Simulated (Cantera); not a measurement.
Predominance diagram of Mg at 1352 °C against the partial pressures of O2 and Cl2 (log10, bar). Source: NASA polynomial tables (part measured, part estimated), evaluated in Cantera. Candidates: Mg(l), MgCl2(l), MgO(s). Only these pure phases compete in this equilibrium. Not in the tables: oxide halides.

```
log p(Cl2) \ log p(O2)
        columns: -16, -15.2, -14.5, -13.7, -12.9, -12.1, -11.4, -10.6, -9.8, -9, -8.3, -7.5, -6.7, -6, -5.2, -4.4, -3.6, -2.9, -2.1, -1.3, -0.5, 0.2, 1
      0  A A A A A A A A A A A A A A A A A A A A A B B
   -1.8  A A A A A A A A A A A A A A A A B B B B B B B
   -3.6  A A A A A A A A A A A B B B B B B B B B B B B
   -5.4  A A A A A A A B B B B B B B B B B B B B B B B
   -7.1  A A B B B B B B B B B B B B B B B B B B B B B
   -8.9  B B B B B B B B B B B B B B B B B B B B B B B
  -10.7  B B B B B B B B B B B B B B B B B B B B B B B
  -12.5  B B B B B B B B B B B B B B B B B B B B B B B
  -14.3  B B B B B B B B B B B B B B B B B B B B B B B
  -16.1  B B B B B B B B B B B B B B B B B B B B B B B
  -17.9  B B B B B B B B B B B B B B B B B B B B B B B
  -19.6  B B B B B B B B B B B B B B B B B B B B B B B
  -21.4  B B B B B B B B B B B B B B B B B B B B B B B
  -23.2  B B B B B B B B B B B B B B B B B B B B B B B
    -25  B B B B B B B B B B B B B B B B B B B B B B B
```

A: MgCl2(l); B: MgO(s).
